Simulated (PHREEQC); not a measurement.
PHREEQC input (ion-association model, wateq4f.dat):

```
SOLUTION_MASTER_SPECIES
  Tma  Tma+  0  Tma  74.145  # tetramethylammonium, taken as a free cation
SOLUTION_SPECIES
  Tma+ = Tma+
    -log_k 0
    -gamma 4.0 0
SOLUTION 1
  temp 20
  units mmol/kgw
  pH 7 charge
  Tma 10
  Si 0.96
  C(4) 0.39
  Na 0.78
END
```

Output (species under 1e-08 mol/kgw left out):

```
Initial solution 1.

-----------------------------Solution composition------------------------------

	Elements           Molality       Moles

	C(4)              3.900e-04   3.900e-04
	Na                7.800e-04   7.800e-04
	Si                9.600e-04   9.600e-04
	Tma               1.000e-02   1.000e-02

----------------------------Description of solution----------------------------

                                       pH  =  12.074      Charge balance
                                       pe  =   4.000
                        Activity of water  =   1.000
                 Ionic strength (mol/kgw)  =   1.123e-02
                       Mass of water (kg)  =   1.000e+00
                 Total alkalinity (eq/kg)  =   1.078e-02
                       Total CO2 (mol/kg)  =   3.900e-04
                       Temperature (°C)  =  20.00
                  Electrical balance (eq)  =  -1.442e-14
 Percent error, 100*(Cat-|An|)/(Cat+|An|)  =  -0.00
                               Iterations  =  10
                                  Total H  = 1.110242e+02
                                  Total O  = 5.552021e+01

----------------------------Distribution of species----------------------------

                                               Log       Log       Log    mole V
   Species          Molality    Activity  Molality  Activity     Gamma  cm³/mol

   OH-             8.982e-03   8.046e-03    -2.047    -2.094    -0.048     (0)
   H2O             5.551e+01   9.996e-01     1.744    -0.000     0.000     18.05
C(4)          3.900e-04
   CO3-2           3.816e-04   2.518e-04    -3.418    -3.599    -0.181     (0)
   HCO3-           5.596e-06   5.044e-06    -5.252    -5.297    -0.045     (0)
   NaCO3-          2.813e-06   2.535e-06    -5.551    -5.596    -0.045     (0)
Na            7.800e-04
   Na+             7.772e-04   6.987e-04    -3.109    -3.156    -0.046     (0)
   NaCO3-          2.813e-06   2.535e-06    -5.551    -5.596    -0.045     (0)
Si            9.600e-04
   H3SiO4-         8.852e-04   7.943e-04    -3.053    -3.100    -0.047     (0)
   H2SiO4-2        6.940e-05   4.580e-05    -4.159    -4.339    -0.181     (0)
   H4SiO4          5.424e-06   5.438e-06    -5.266    -5.265     0.001     (0)
Tma           1.000e-02
   Tma+            1.000e-02   8.973e-03    -2.000    -2.047    -0.047     (0)

------------------------------Saturation indices-------------------------------

  Phase               SI** log IAP   log K(293 K,   1 atm)

  Chalcedony       -1.65     -5.26   -3.61  SiO2
  CO2(g)           -9.58    -10.99   -1.41  CO2
  Cristobalite     -1.61     -5.26   -3.66  SiO2
  H2(g)           -32.15    -35.28   -3.13  H2
  H2O(g)           -1.64     -0.00    1.64  H2O
  Nahcolite        -7.86     -8.45   -0.59  NaHCO3
  Natron           -8.40     -9.91   -1.51  Na2CO3:10H2O
  O2(g)           -20.62    -23.47   -2.85  O2
  Quartz           -1.21     -5.26   -4.06  SiO2
  Silicagel        -2.19     -5.26   -3.07  SiO2
  SiO2(a)          -2.51     -5.26   -2.75  SiO2
  Thermonatrite   -10.07     -9.91    0.16  Na2CO3:H2O
  Trona           -17.79    -18.36   -0.57  NaHCO3:Na2CO3:2H2O

**For a gas, SI = log10(fugacity). Fugacity = pressure * phi / 1 atm.
  For ideal gases, phi = 1.
```

This is a speciation only: nothing precipitates in the calculation. (CH3)4N+ isn't in the database: it is added as a free cation with an ion size of 4 Å. Rows of some solids may be left out of the saturation table. The pe isn't typed and stays at its default of 4, so the indices of metals, sulfur and redox gases mean little.
